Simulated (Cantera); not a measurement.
Cantera run:

```python
import numpy as np
import cantera as ct

gas_names = """
    NO2 B2O3 N2O
""".split()
cond_names = """
    B(b) B(L)
""".split()


# ... load() reads the species with a 1 bar reference pressure and builds the phases ...
species = {s.name: s for s in load("nasa_gas.yaml", gas_names) + load("nasa_condensed.yaml", cond_names)}
# Each term lists the table entries of one substance; the one whose range holds T is used.
reactions = {
    '2 B + 2 NO2(g) = B2O3(g) + N2O(g)':
        [(-2, ['B(b)', 'B(L)']), (-2, ['NO2']), (1, ['B2O3']), (1, ['N2O'])],
}


def pick(names, T):
    return next(species[n] for n in names if species[n].thermo.min_temp <= T <= species[n].thermo.max_temp)


results = []
for label, terms in reactions.items():
    print(label)
    print("     T/K   dH/kJ  dS/(J/K)   dG/kJ   log10 K")
    for T in [300, 1675, 1750, 1825, 1900, 1975, 2050, 2125, 2200]:
        used = [(nu, pick(names, T)) for nu, names in terms]
        dH = sum(nu * s.thermo.h(T) for nu, s in used) / 1e6
        dS = sum(nu * s.thermo.s(T) for nu, s in used) / 1e3
        dG = dH - T * dS / 1e3
        logK = -dG * 1e6 / (ct.gas_constant * T * np.log(10))
        results.append((label, T, dH, dS, dG, logK, [s.name for _, s in used]))
        print(f"{T:8g} {dH:8.1f} {dS:8.1f} {dG:8.1f} {logK:8.2f}")
```

Output:

```
2 B + 2 NO2(g) = B2O3(g) + N2O(g)
     T/K   dH/kJ  dS/(J/K)   dG/kJ   log10 K
     300   -822.7     11.9   -826.3   143.87
    1675   -827.3      9.8   -843.7    26.31
    1750   -827.9      9.4   -844.5    25.21
    1825   -828.6      9.1   -845.1    24.19
    1900   -829.2      8.7   -845.8    23.25
    1975   -829.9      8.4   -846.5    22.39
    2050   -830.7      8.0   -847.1    21.58
    2125   -831.5      7.6   -847.7    20.84
    2200   -832.3      7.2   -848.2    20.14
```

Source: NASA polynomial tables (part measured, part estimated), evaluated in Cantera. Condensed species are held in their standard states even where they would react or evaporate.
